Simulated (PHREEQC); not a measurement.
0.097 g of hydrous ferric oxide (600 m²/g; 0.2 weak and 0.005 strong sites per Fe, Dzombak-Morel constants, no electrostatic term) in 1 kg of water with 0.005 mol/kgw of an inert sodium salt and 5.5e-07 mol H3BO3, 3.2e-07 mol NaH2PO4 and 2.3e-07 mol NaAsO2, at 25 °C; the pH is set by adding NaOH or the inert anion's acid. The system is closed to oxygen. No CO2 enters from the air. Precipitation was switched off in this run.

The series has 13 steps of pH, from 4 to 12.

The numbers come from PHREEQC with the ion-association model, wateq4f.dat.

Question: Near which pH is half of the P sorbed, and on which side is more sorbed?

Answer: Near pH 10.5, with more sorbed at lower pH.

Question: Near which pH is half of the As sorbed, and on which side is more sorbed?

Answer: Near pH 5.6, with more sorbed at higher pH.

Species that the database lacks are ignored. H3PO4, which wateq4f.dat lacks, is added to it with the constant of phreeqc.dat.
